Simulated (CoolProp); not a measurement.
A simple Rankine cycle with R1234yf: condensing at 309.15 K, boiler at 2.37 MPa, turbine inlet 409 K, turbine efficiency 0.85, pump efficiency 0.8, no recuperator. Each further row changes one setting.

Computed with CoolProp (reference Helmholtz-energy equation of state, Lemmon 2022).

| case | thermal efficiency (%) | net work (kJ/kg) | heat in (kJ/kg) | turbine exit temperature (K) | volume ratio over the turbine |
|---|---|---|---|---|---|
| as stated | (withheld) | (withheld) | 230 | 378.9 | 2.67 |
| condensing temperature 301.15 K | 9.3 | (withheld) | 241 | 373.0 | 3.30 |
| boiler pressure 1.66 MPa | 5.1 | 12.2 | (withheld) | 391.3 | 1.82 |
| turbine efficiency 0.75 | 6.9 | 15.8 | 230 | 381.0 | 2.69 |

Q: Complete the blanks.

A: 
- as stated, thermal efficiency (%): 7.9
- as stated, net work (kJ/kg): 18.1
- condensing temperature 301.15 K, net work (kJ/kg): 22.5
- boiler pressure 1.66 MPa, heat in (kJ/kg): 238
